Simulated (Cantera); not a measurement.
Charge: 1 mol c-C4F8, 11 mol H2, equilibrated at 2677 °C and 82000 Pa.

Equilibrium computed with Cantera from the NASA thermochemical tables; the gas is ideal and each condensed phase is pure. Candidate condensed phases: C, C6H6, C7H8, C8H18; 95 gas species. The feed counts by its element totals alone. The numbers say what is thermodynamically allowed, not how fast it happens.

Base state: HF 0.508, H2 0.378, H 0.0917, C2H2 (acetylene) 0.0203, C2H 0.000786, F 0.000695, C4H2 0.000454, C3 0.000221 (mole fractions); condensed: C(graphite).

Q: What changes in the equilibrium state with this change: H2 from 11 to 2.1 mol?

A: 
```csv
species,before,after
HF,0.508,0.630
CF2,3.08e-6,0.176
F,0.000695,0.166
H2,0.378,1.02e-5
C2H2 (acetylene),0.0203,5.47e-7
CF,7.23e-5,0.0173
H,0.0917,0.000476
CF4,<1e-9,0.00545
CF3,<1e-9,0.00459
C2F2,1.49e-9,8.54e-5
CH3,3.76e-5,<1e-9
C4H2,0.000454,1.22e-8
"C(graphite), mol",3.29,2.64
```
Gases not in the tables: C2F6 and larger saturated fluorocarbons.
